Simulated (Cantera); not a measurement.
What does this Cantera script print?

```python
import numpy as np
import cantera as ct

gas_names = """
    H H2 N NH NH2 NH3 N2 N2H2 N2H4 Ti
""".split()
cond_names = """
    Ti(a) Ti(b) Ti(L) TiN(s) TiN(L)
""".split()


# ... load() reads the species with a 1 bar reference pressure and builds the phases ...
atoms = {
    'Ti': {'Ti': 1},
    'H2': {'H': 2},
    'N2': {'N': 2},
}
top_T = {}  # K; cautious upper limits of use, not melting points


# ... equilibrate(T, P, feed) seeds the gas with the atoms and calls Mixture.equilibrate('TP', solver="vcs", rtol=1e-11, max_steps=5000) ...
results = []
feed = {'Ti': 1, 'H2': 280, 'N2': 25}  # mol
T = 1723  # K
P = 2300  # Pa
mix = equilibrate(T, P, feed)
results.append((T, P, feed, dict(zip(mix.species_names, mix.species_moles))))
x = sorted(zip(gas.X, gas.species_names), reverse=True)
print(f"T = {T:g} K  P = {P:g} Pa  gas = {mix.phase_moles(0):.4g} mol")
print("   x: " + "  ".join(f"{s} {v:.3e}" for v, s in x if v > 1e-06))
print("   condensed (mol): " + ("  ".join(f"{mix.phase(i).name} {mix.phase_moles(i):.4g}"
      for i in range(1, mix.n_phases) if mix.phase_moles(i) > 1e-12) or "none"))
```

Result:

```
T = 1723 K  P = 2300 Pa  gas = 304.7 mol
   x: H2 9.184e-01  N2 8.041e-02  H 1.152e-03
   condensed (mol): TiN(s) 1
```

Cantera equilibrium calculation (NASA polynomials, part measured and part estimated; ideal gas, pure solids and liquids). TiN: taken at fixed stoichiometry.
